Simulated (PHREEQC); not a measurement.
Ca(OH)2 is added in steps, without added water, to 1 kg of water holding 0.0044 mol CdSO4 and 0.016 mol HCl, at 20 °C. O2 is buffered at 0.21 atm. The system is closed to CO2. Only these solids could form: Gypsum, Portlandite, Cd(OH)2, CdOHCl.

Base run: PHREEQC, ion-association model, wateq4f.dat. Each further column changes one thing. The table gives Cd+2 (mol/kgw).

| Ca(OH)2 added (mol) | base | CdSO4 from 0.0044 to 0.00044 mol/kgw | CdSO4 from 0.0044 to 0.00484 mol/kgw | diluted 100-fold with water | no solid may form |
|---|---|---|---|---|---|
| 0 | 0.00225 | 0.000225 | 0.00247 | 4.30e-5 | 0.00225 |
| 0.0018 | 0.00225 | 0.000228 | 0.00248 | 3.09e-10 | 0.00225 |
| 0.0042 | 0.00226 | 0.000231 | 0.00248 | 6.74e-11 | 0.00226 |
| 0.006 | 0.00227 | 0.000233 | 0.00249 | 3.71e-11 | 0.00227 |
| 0.0078 | 0.00227 | 0.000234 | 0.00249 | 2.43e-11 | 0.00227 |
| 0.0102 | 0.00110 | 5.60e-10 | 0.00132 | 1.59e-11 | 0.000479 |
| 0.012 | 0.000194 | 1.48e-10 | 0.000410 | 1.24e-11 | 5.64e-5 |
| 0.0138 | 1.02e-9 | 6.98e-11 | 2.16e-9 | 1.00e-11 | 1.00e-5 |
| 0.0162 | 1.50e-10 | 3.61e-11 | 1.92e-10 | 7.88e-12 | 2.58e-6 |
| 0.018 | 7.30e-11 | 2.52e-11 | 8.60e-11 | 6.74e-12 | 1.34e-6 |
| 0.0198 | 4.40e-11 | 1.87e-11 | 4.97e-11 | 5.86e-12 | 8.14e-7 |
| 0.0222 | 2.67e-11 | 1.36e-11 | 2.93e-11 | 4.96e-12 | 4.84e-7 |
| 0.024 | 1.99e-11 | 1.11e-11 | 2.15e-11 | 4.80e-12 | 3.52e-7 |

 In at least one series the solution becomes supersaturated in solids that the run did not let form, among them Cd(OH)2, CdOHCl.
